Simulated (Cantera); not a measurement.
A Cantera script and what it prints.

```python
import numpy as np
import cantera as ct

gas_names = """
    N2O NO2
""".split()
cond_names = """
    Li2O(s) Li2O(L) Li(cr) Li(L)
""".split()


# ... load() reads the species with a 1 bar reference pressure and builds the phases ...
species = {s.name: s for s in load("nasa_gas.yaml", gas_names) + load("nasa_condensed.yaml", cond_names)}
# Each term lists the table entries of one substance; the one whose range holds T is used.
reactions = {
    '3 Li2O + N2O(g) = 6 Li + 2 NO2(g)':
        [(-3, ['Li2O(s)', 'Li2O(L)']), (-1, ['N2O']), (6, ['Li(cr)', 'Li(L)']), (2, ['NO2'])],
}


def pick(names, T):
    return next(species[n] for n in names if species[n].thermo.min_temp <= T <= species[n].thermo.max_temp)


results = []
for label, terms in reactions.items():
    print(label)
    print("     T/K   dH/kJ  dS/(J/K)   dG/kJ   log10 K")
    for T in [300, 1323, 1423, 1523, 1623, 1723, 1823]:
        used = [(nu, pick(names, T)) for nu, names in terms]
        dH = sum(nu * s.thermo.h(T) for nu, s in used) / 1e6
        dS = sum(nu * s.thermo.s(T) for nu, s in used) / 1e3
        dG = dH - T * dS / 1e3
        logK = -dG * 1e6 / (ct.gas_constant * T * np.log(10))
        results.append((label, T, dH, dS, dG, logK, [s.name for _, s in used]))
        print(f"{T:8g} {dH:8.1f} {dS:8.1f} {dG:8.1f} {logK:8.2f}")
```

Output:

```
3 Li2O + N2O(g) = 6 Li + 2 NO2(g)
     T/K   dH/kJ  dS/(J/K)   dG/kJ   log10 K
     300   1782.9    321.4   1686.5  -293.64
    1323   1781.3    348.7   1319.9   -52.11
    1423   1775.6    344.6   1285.2   -47.18
    1523   1769.7    340.6   1251.0   -42.90
    1623   1763.7    336.8   1217.1   -39.17
    1723   1757.5    333.1   1183.6   -35.88
    1823   1751.3    329.6   1150.5   -32.96
```

Source: NASA polynomial tables (part measured, part estimated), evaluated in Cantera. Condensed species are held in their standard states even where they would react or evaporate.
